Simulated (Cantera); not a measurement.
A Cantera script and what it prints.

```python
import numpy as np
import cantera as ct

gas_names = """
    O2 CL2
""".split()
cond_names = """
    Mg(L) MgCL2(s) MgO(s)
""".split()


def load(file, names, dense=False):
    # The tables refer to 1 bar. Condensed volumes are neglected.
    table = {s.name: s for s in ct.Species.list_from_file(file)}
    out = []
    for n in names:
        d = dict(table[n].input_data)
        d["thermo"] = dict(d["thermo"], **{"reference-pressure": 1e5})
        if dense:
            d["equation-of-state"] = {"model": "constant-volume", "density": "1e6 g/cm^3"}
        out.append(ct.Species.from_dict(d))
    return out


species = {s.name: s for s in load("nasa_gas.yaml", gas_names) + load("nasa_condensed.yaml", cond_names)}
T = 950
g = {n: (s.thermo.h(T) - T * s.thermo.s(T)) / (ct.gas_constant * T * np.log(10)) for n, s in species.items()}
valid = cond_names  # the entries whose range holds T


def stable(la, lb):
    # potentials (over RT ln 10) of the two non-metals from log10 p(O2) and log10 p(CL2) in bar
    mu = {}
    mu["O"] = (g["O2"] + la) / 2
    mu["Cl"] = (g["CL2"] + lb) / 2
    cost = {}
    for n in valid:
        c = species[n].composition
        cost[n] = (g[n] - sum(c.get(e, 0) * m for e, m in mu.items())) / c["Mg"]
    return min(cost, key=cost.get)


results = []
for lb in [1, -2.3, -5.7, -9, -12.3, -15.7, -19, -22.3, -25.7, -29, -32.3, -35.7, -39]:
    row = [stable(la, lb) for la in [-43, -41, -39.1, -37.1, -35.2, -33.2, -31.3, -29.3, -27.4, -25.4, -23.5, -21.5, -19.5, -17.6, -15.6, -13.7, -11.7, -9.8, -7.8, -5.9, -3.9, -2, 0]]
    results.append(row)
    print(f"{lb:6.1f}  " + " ".join(f"{valid.index(n):x}" for n in row))
print("key: " + ", ".join(f"{i:x} {n}" for i, n in enumerate(valid)))
```

It prints:

```
   1.0  1 1 1 1 1 1 1 1 1 1 1 1 1 1 1 1 1 1 1 1 1 1 1
  -2.3  1 1 1 1 1 1 1 1 1 1 1 1 1 1 1 1 1 1 1 1 2 2 2
  -5.7  1 1 1 1 1 1 1 1 1 1 1 1 1 1 1 1 2 2 2 2 2 2 2
  -9.0  1 1 1 1 1 1 1 1 1 1 1 1 1 2 2 2 2 2 2 2 2 2 2
 -12.3  1 1 1 1 1 1 1 1 1 2 2 2 2 2 2 2 2 2 2 2 2 2 2
 -15.7  1 1 1 1 1 1 2 2 2 2 2 2 2 2 2 2 2 2 2 2 2 2 2
 -19.0  1 1 1 2 2 2 2 2 2 2 2 2 2 2 2 2 2 2 2 2 2 2 2
 -22.3  2 2 2 2 2 2 2 2 2 2 2 2 2 2 2 2 2 2 2 2 2 2 2
 -25.7  2 2 2 2 2 2 2 2 2 2 2 2 2 2 2 2 2 2 2 2 2 2 2
 -29.0  2 2 2 2 2 2 2 2 2 2 2 2 2 2 2 2 2 2 2 2 2 2 2
 -32.3  2 2 2 2 2 2 2 2 2 2 2 2 2 2 2 2 2 2 2 2 2 2 2
 -35.7  2 2 2 2 2 2 2 2 2 2 2 2 2 2 2 2 2 2 2 2 2 2 2
 -39.0  2 2 2 2 2 2 2 2 2 2 2 2 2 2 2 2 2 2 2 2 2 2 2
key: 0 Mg(L), 1 MgCL2(s), 2 MgO(s)
```

Standard-state values (1 bar) from the NASA 1993 polynomials, evaluated with Cantera. Not in the tables: oxide halides.
